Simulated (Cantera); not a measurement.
## Thermodynamics of fluorocarbon and chlorocarbon gases, feed CCl4 + H2

A closed system holds: 1 mol CCl4, 0.089 mol H2, held at 2725 K.

Equilibrium computed with Cantera from the NASA thermochemical tables; the gas is ideal and each condensed phase is pure. Candidate condensed phases: C, C6H6, C7H8, C8H18; 91 gas species. The tables' values for CCl are old estimates; treat these amounts as uncertain. Equilibrium is a limit: real reactors are often held back by kinetics, nucleation or transport.

From 1.00e-5 bar to 6.80e-5 bar nothing is condensed. From 0.000460 bar to 1.00 bar the condensed part is C(graphite). The main C-bearing gas is C3 at 1.00e-5 bar and C2Cl2 at 1.00 bar.

```
P (Pa)   x Cl       x C      x C3     x HCl       x H     x Cl2      x C2  n C(graphite)
------  -----  --------  --------  --------  --------  --------  --------  -------------
1       0.833    0.0856    0.0337  0.000114    0.0369   2.14e-7    0.0107              0
6.80    0.868    0.0285    0.0571  0.000823    0.0377   1.58e-6   0.00805              0
46      0.923   0.00617    0.0266   0.00556    0.0354   1.21e-5   0.00256          0.602
320     0.952  0.000886   0.00382    0.0226    0.0200   8.94e-5  0.000368          0.945
2200    0.954  0.000129  0.000556    0.0389   0.00501  0.000618   5.35e-5          0.992
15000   0.951   1.89e-5   8.15e-5    0.0437  0.000829   0.00419   7.84e-6          0.998
100000  0.927   2.84e-6   1.22e-5    0.0455  0.000133    0.0265   1.18e-6          0.995
```
x: gas mole fraction; n: condensed amount in mol.
